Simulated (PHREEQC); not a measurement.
Part of a PHREEQC output (ion-association model, phreeqc.dat) (species under 1e-09 mol/kgw left out):

```
Initial solution 1.

-----------------------------Solution composition------------------------------

	Elements           Molality       Moles

	Ca                8.520e-03   8.520e-03
	Cl                3.810e-03   3.810e-03
	K                 2.490e-03   2.490e-03
	Mg                3.220e-03   3.220e-03
	Na                1.260e-02   1.260e-02
	O(0)              1.570e-04   1.570e-04
	S(6)              3.150e-02   3.150e-02

----------------------------Description of solution----------------------------

                                       pH  =   1.860
                                       pe  =   9.200
    Specific Conductance (µS/cm,  45°C)  = 12734
                        Density (g/cm³)  =   0.99339
                               Volume (L)  =   1.01068
                        Activity of water  =   0.999
                 Ionic strength (mol/kgw)  =   6.469e-02
                       Mass of water (kg)  =   1.000e+00
                 Total alkalinity (eq/kg)  =  -3.089e-02
                       Temperature (°C)  =  45.00
                  Electrical balance (eq)  =   2.648e-03
 Percent error, 100*(Cat-|An|)/(Cat+|An|)  =   2.96
                               Iterations  =   6
                                  Total H  = 1.110433e+02
                                  Total O  = 5.563237e+01

---------------------------------Redox couples---------------------------------

	Redox couple             pe  Eh (volts)

	O(-2)/O(0)          17.0829      1.0783

----------------------------Distribution of species----------------------------

                                               Log       Log       Log    mole V
   Species          Molality    Activity  Molality  Activity     Gamma  cm³/mol

   H+              1.646e-02   1.380e-02    -1.783    -1.860    -0.077      0.00
   H2O             5.551e+01   9.987e-01     1.744    -0.001     0.000     18.19
Ca            8.520e-03
   Ca+2            5.590e-03   2.396e-03    -2.253    -2.621    -0.368    -17.45
   CaSO4           2.526e-03   2.564e-03    -2.598    -2.591     0.006      8.08
   CaHSO4+         4.039e-04   3.230e-04    -3.394    -3.491    -0.097     (0)
Cl            3.810e-03
   Cl-             3.810e-03   3.013e-03    -2.419    -2.521    -0.102     18.52
K             2.490e-03
   K+              2.372e-03   1.871e-03    -2.625    -2.728    -0.103      9.70
   KSO4-           1.180e-04   9.535e-05    -3.928    -4.021    -0.092     34.59
Mg            3.220e-03
   Mg+2            1.727e-03   7.629e-04    -2.763    -3.118    -0.355    -21.90
   MgSO4           1.493e-03   1.515e-03    -2.826    -2.819     0.006      6.42
Na            1.260e-02
   Na+             1.224e-02   9.840e-03    -1.912    -2.007    -0.095     -0.38
   NaSO4-          3.593e-04   2.904e-04    -3.445    -3.537    -0.092     14.83
O(0)          1.570e-04
   O2              7.850e-05   7.968e-05    -4.105    -4.099     0.006     31.67
S(6)          3.150e-02
   HSO4-           1.402e-02   1.121e-02    -1.853    -1.950    -0.097     41.40
   SO4-2           1.258e-02   5.229e-03    -1.900    -2.282    -0.381     16.98
   CaSO4           2.526e-03   2.564e-03    -2.598    -2.591     0.006      8.08
   MgSO4           1.493e-03   1.515e-03    -2.826    -2.819     0.006      6.42
   CaHSO4+         4.039e-04   3.230e-04    -3.394    -3.491    -0.097     (0)
   NaSO4-          3.593e-04   2.904e-04    -3.445    -3.537    -0.092     14.83
   KSO4-           1.180e-04   9.535e-05    -3.928    -4.021    -0.092     34.59

------------------------------Saturation indices-------------------------------

  Phase               SI** log IAP   log K(318 K,   1 atm)

  Gypsum           -0.29     -4.90   -4.61  CaSO4:2H2O
  H2(g)           -22.22    -25.35   -3.13  H2
  H2O(g)           -1.03     -0.00    1.03  H2O
  Halite           -6.11     -4.53    1.59  NaCl
  O2(g)            -1.09     -4.10   -3.01  O2
  Sylvite          -6.24     -5.25    0.99  KCl

**For a gas, SI = log10(fugacity). Fugacity = pressure * phi / 1 atm.
  For ideal gases, phi = 1.
```

**Question.** What share of the Mg does its main species hold, and what mean charge does dissolved Mg carry?

**Answer.** Mg+2 holds 54 % of the Mg; over all its species the charge per Mg is 1.07.

This is a speciation only: nothing precipitates in the calculation. Constants without temperature data keep their 25 °C values here. Rows of some solids may be left out of the saturation table. Solids whose constants lack an enthalpy keep their 25 °C log K in the table.
